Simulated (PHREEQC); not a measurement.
Dissolve 0.5 mol/kgw H2SO4 and 0.026 mol/kgw H3BO3 at 25 °C. Closed to the air; pH follows from the charge balance.

Model: Pitzer model, pitzer.dat, run in PHREEQC.

Each row changes one thing in this solution. This is a speciation only: nothing precipitates in the calculation.

```json
[
 {"case": "as made", "pH": "0.30", "ionic strength (mol/kgw)": "0.722", "HSO4- (mol/kgw)": "0.389", "SO4-2 (mol/kgw)": "0.111", "B(OH)4- (mol/kgw)": "6.68e-11", "SI of Boric_acid,s (B(OH)3)": "-1.55"},
 {"case": "diluted 10-fold with water", "pH": "1.28", "ionic strength (mol/kgw)": "___", "HSO4- (mol/kgw)": "0.0333", "SO4-2 (mol/kgw)": "0.0168", "B(OH)4- (mol/kgw)": "3.82e-11", "SI of Boric_acid,s (B(OH)3)": "-2.55"},
 {"case": "H2SO4 replaced by MgSO4 at the same molality", "pH": "5.34", "ionic strength (mol/kgw)": "2.00", "HSO4- (mol/kgw)": "1.56e-5", "SO4-2 (mol/kgw)": "0.500", "B(OH)4- (mol/kgw)": "1.19e-5", "SI of Boric_acid,s (B(OH)3)": "-1.55"},
 {"case": "H2SO4 from 0.5 to 0.75 mol/kgw", "pH": "___", "ionic strength (mol/kgw)": "1.09", "HSO4- (mol/kgw)": "0.579", "SO4-2 (mol/kgw)": "___", "B(OH)4- (mol/kgw)": "4.82e-11", "SI of Boric_acid,s (B(OH)3)": "-1.55"}
]
```

**Question.** Complete the blanks.

**Answer.** 
- diluted 10-fold with water, ionic strength (mol/kgw): 0.0835
- H2SO4 from 0.5 to 0.75 mol/kgw, pH: 0.08
- H2SO4 from 0.5 to 0.75 mol/kgw, SO4-2 (mol/kgw): 0.171

In brines, pH and single-ion activities rest on the MacInnes convention.
